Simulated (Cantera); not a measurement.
A perfectly stirred reactor is fed with CH4 : O2 : N2 = 1 : 2.3 : 8.64 (molar parts), equivalence ratio 0.87, at 1.00 bar; it is adiabatic with a 775 K inlet, and is followed from long to short residence time, starting on the burning branch (τ in s: 0.025, 0.0097, 0.0038, 0.0015, 0.00057, 0.00022, 8.7e-05, 3.4e-05, 1.3e-05).

Computed with Cantera and GRI-Mech 3.0 (53 species, 325 reactions).

Task: What does this change do: 0.46 parts H2 added?

Result: 
| quantity | before | after |
|---|---|---|
| blow-out, bracketed by the residence times tried | burning at 34.0 µs, out at 13.0 µs | burning at 34.0 µs, out at 13.0 µs |
| x(CH4) at τ = 25.0 ms | 4.97e-6 | 3.69e-6 |
| x(O2) at τ = 25.0 ms | 0.0277 | 0.0143 |
| x(NO) at τ = 25.0 ms | 0.00233 | 0.00290 |
| x(H2O2) at τ = 25.0 ms | 1.34e-7 | 1.36e-7 |
| x(CH2CO) at τ = 25.0 ms | 5.82e-10 | 6.90e-10 |
| x(CH4) at τ = 0.570 ms | 0.000104 | 7.98e-5 |
| x(O2) at τ = 0.570 ms | 0.0362 | 0.0238 |
| x(NO) at τ = 0.570 ms | 0.000155 | 0.000239 |
| x(H2O2) at τ = 0.570 ms | 1.98e-7 | 1.88e-7 |
| x(CH2CO) at τ = 0.570 ms | 3.54e-8 | 2.70e-8 |
